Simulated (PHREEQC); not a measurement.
PHREEQC input (ion-association model, wateq4f.dat):

```
SOLUTION 1
  temp 25
  units mol/kgw
  pH 7 charge
  Cl 0.126
  Cu(2) 0.014
  S(6) 0.026
  K 0.098
END
```

Output (species under 1e-10 mol/kgw left out):

```
Initial solution 1.

-----------------------------Solution composition------------------------------

	Elements           Molality       Moles

	Cl                1.260e-01   1.260e-01
	Cu(2)             1.400e-02   1.400e-02
	K                 9.800e-02   9.800e-02
	S(6)              2.600e-02   2.600e-02

----------------------------Description of solution----------------------------

                                       pH  =   1.498      Charge balance
                                       pe  =   4.000
                        Activity of water  =   0.995
                 Ionic strength (mol/kgw)  =   1.786e-01
                       Mass of water (kg)  =   1.000e+00
                 Total alkalinity (eq/kg)  =  -5.200e-02
                       Temperature (°C)  =  25.00
                  Electrical balance (eq)  =   1.122e-12
 Percent error, 100*(Cat-|An|)/(Cat+|An|)  =   0.00
                               Iterations  =   8
                                  Total H  = 1.110644e+02
                                  Total O  = 5.561022e+01

----------------------------Distribution of species----------------------------

                                               Log       Log       Log    mole V
   Species          Molality    Activity  Molality  Activity     Gamma  cm³/mol

   H+              3.965e-02   3.180e-02    -1.402    -1.498    -0.096      0.00
   H2O             5.551e+01   9.949e-01     1.744    -0.002     0.000     18.07
Cl            1.260e-01
   Cl-             1.247e-01   8.985e-02    -0.904    -1.046    -0.142     (0)
   CuCl+           1.202e-03   8.738e-04    -2.920    -3.059    -0.139     (0)
   CuCl2           4.047e-05   4.217e-05    -4.393    -4.375     0.018     (0)
   CuCl3-          1.850e-08   1.344e-08    -7.733    -7.872    -0.139     (0)
Cu(2)         1.400e-02
   Cu+2            1.067e-02   3.613e-03    -1.972    -2.442    -0.470     (0)
   CuSO4           2.084e-03   2.172e-03    -2.681    -2.663     0.018     (0)
   CuCl+           1.202e-03   8.738e-04    -2.920    -3.059    -0.139     (0)
   CuCl2           4.047e-05   4.217e-05    -4.393    -4.375     0.018     (0)
   CuCl3-          1.850e-08   1.344e-08    -7.733    -7.872    -0.139     (0)
   CuOH+           1.556e-09   1.131e-09    -8.808    -8.947    -0.139     (0)
K             9.800e-02
   K+              9.610e-02   6.924e-02    -1.017    -1.160    -0.142     (0)
   KSO4-           1.902e-03   1.432e-03    -2.721    -2.844    -0.123     (0)
S(6)          2.600e-02
   HSO4-           1.235e-02   9.101e-03    -1.908    -2.041    -0.133     (0)
   SO4-2           9.661e-03   2.944e-03    -2.015    -2.531    -0.516     (0)
   CuSO4           2.084e-03   2.172e-03    -2.681    -2.663     0.018     (0)
   KSO4-           1.902e-03   1.432e-03    -2.721    -2.844    -0.123     (0)

------------------------------Saturation indices-------------------------------

  Phase               SI** log IAP   log K(298 K,   1 atm)

  Antlerite       -12.17     -3.88    8.29  Cu3(OH)4SO4
  Atacamite        -8.78     -1.44    7.34  Cu2(OH)3Cl
  Brochantite     -18.67     -3.33   15.34  Cu4(OH)6SO4
  Chalcanthite     -2.34     -4.98   -2.64  CuSO4:5H2O
  Cu(OH)2          -8.09      0.55    8.64  Cu(OH)2
  CuOCuSO4        -15.95     -4.42   11.53  CuO:CuSO4
  CuSO4            -7.98     -4.97    3.01  CuSO4
  H2(g)           -11.00    -14.15   -3.15  H2
  H2O(g)           -1.51     -0.00    1.51  H2O
  Langite         -20.12     -3.33   16.79  Cu4(OH)6SO4:H2O
  Melanothallite   -8.27     -4.54    3.73  CuCl2
  O2(g)           -61.20    -64.09   -2.89  O2
  Tenorite         -7.07      0.55    7.62  CuO

**For a gas, SI = log10(fugacity). Fugacity = pressure * phi / 1 atm.
  For ideal gases, phi = 1.
```

No solid was allowed to form. Rows of some solids may be left out of the saturation table. The pe isn't typed and stays at its default of 4, so the indices of metals, sulfur and redox gases mean little.
